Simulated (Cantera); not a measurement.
# Equilibrium for roasting and sulfation: Fe2O3 + H2S + H2O

Feed: 1 mol Fe2O3, a varied amount of H2S, 0.26 mol H2O, equilibrated at 95.0 mbar.

These are equilibrium values from Cantera (NASA tables, ideal gas, pure condensed phases), not measurements of a reactor. Candidate condensed phases: Fe, FeO, Fe(OH)2, Fe(OH)3, FeS, FeSO4, FeS2, Fe2O3, Fe2(SO4)3, Fe3O4, H2O, H2SO4, S; 22 gas species. Metal and sulfide melt together well below either melting point, which pure phases cannot show. Mutual solubility and eutectic melting of coexisting phases are not modelled. The tables' stoichiometric FeO is somewhat more stable than real wüstite, so its field is too wide. FeO, FeS: taken at fixed stoichiometry. Rates play no part.

**Question.** Map the stable condensed phases over T = 1100, 1150, 1200, 1250, 1300, 1350, 1400, 1450, 1500, 1550, 1600 K and n(H2S) in mol = 0.49, 0.57, 0.66, 0.76, 0.88, 1, 1.2, 1.4, 1.6, 1.8, 2.1.

**Answer.** 
```
T in K \ n(H2S) in mol
         0.49 0.57 0.66 0.76 0.88    1  1.2  1.4  1.6  1.8  2.1
   1600     A    A    B    B    B    B    B    B    B    B    B
   1550     A    A    B    B    B    B    B    B    B    B    B
   1500     A    B    B    B    B    B    B    B    B    B    B
   1450     A    B    B    B    B    B    B    B    B    B    B
   1400     B    B    B    B    B    B    B    B    B    B    B
   1350     B    B    B    B    B    B    B    B    B    B    B
   1300     B    B    B    B    B    B    B    B    B    B    B
   1250     C    C    C    C    C    C    C    C    C    C    C
   1200     C    C    C    C    C    C    C    C    C    C    C
   1150     C    C    C    C    C    C    C    C    C    C    C
   1100     C    C    C    C    C    C    C    C    C    C    C
```
A: FeO; B: FeO + FeS; C: FeS + Fe3O4.
